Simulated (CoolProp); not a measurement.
A single-stage vapour-compression cycle with the fluid: evaporating at 237.15 K (dew point), condensing at 278.15 K (bubble point), superheat 8 K, subcooling 0 K, compressor efficiency 0.6, no pressure losses. The same conditions are run with several fluids, on thermodynamics alone (safety and materials aside).

Computed with CoolProp (reference Helmholtz-energy equation of state of each fluid (C2F6 (R116): Lemmon 2006; R1234ze(E): Thol 2016; hydrogen chloride: Thol 2018; R1234yf: Lemmon 2022; trans-2-butene: Lemmon 2005; R407C: Lemmon 2003)). Blends and air are pseudo-pure fits.

Q: Rank C2F6 (R116), R1234ze(E), hydrogen chloride, R1234yf, trans-2-butene, R407C by cooling COP, highest first.

A: trans-2-butene (3.03), R1234ze(E) (2.92), R1234yf (2.87), hydrogen chloride (2.63), R407C (2.43), C2F6 (R116) (2.06)

| fluid | pressure ratio | discharge temperature (K) | refrigerating effect (kJ/kg) | volumetric capacity (kJ/m³) |
|---|---|---|---|---|
| C2F6 (R116) | 3.37 | 294.8 | 51.1 | 2510 |
| R1234ze(E) | 5.72 | 312.9 | 159 | 410 |
| hydrogen chloride | 3.34 | 394.0 | 312 | 5520 |
| R1234yf | 4.95 | 306.9 | 139 | 606 |
| trans-2-butene | 6.16 | 325.3 | 360 | 192 |
| R407C | 6.37 | 345.8 | 189 | 867 |
